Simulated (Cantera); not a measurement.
A perfectly stirred reactor is fed with C₂H₆ : O₂ : N₂ = 0.0098 : 0.033 : 1 (molar parts), at 7.10 bar; it is held at 1300 K, and followed from long to short residence time.

Cantera simulation using GRI-Mech 3.0 (53 species, 325 reactions); the numbers are that mechanism's predictions, not measurements. The temperature is held fixed by assumption; the heat of reaction is taken as removed at once.

Q: Predict: x(C₂H₆) at τ = 1.70 s; x(O₂) at τ = 1.70 s; x(OH) at τ = 1.70 s; x(CO₂) at τ = 1.70 s; x(H₂O₂) at τ = 1.70 s; x(C₂H₆) at τ = 28.0 ms; x(O₂) at τ = 28.0 ms; x(OH) at τ = 28.0 ms; x(CO₂) at τ = 28.0 ms; x(H₂O₂) at τ = 28.0 ms.

A: 
```
Item                      Result
----------------------  --------
x(C₂H₆) at τ = 1.70 s    5.11e-6
x(O₂) at τ = 1.70 s     0.000263
x(OH) at τ = 1.70 s      7.94e-7
x(CO₂) at τ = 1.70 s      0.0170
x(H₂O₂) at τ = 1.70 s    2.45e-9
x(C₂H₆) at τ = 28.0 ms   5.00e-5
x(O₂) at τ = 28.0 ms     0.00261
x(OH) at τ = 28.0 ms     5.14e-6
x(CO₂) at τ = 28.0 ms     0.0134
x(H₂O₂) at τ = 28.0 ms   1.07e-7
```
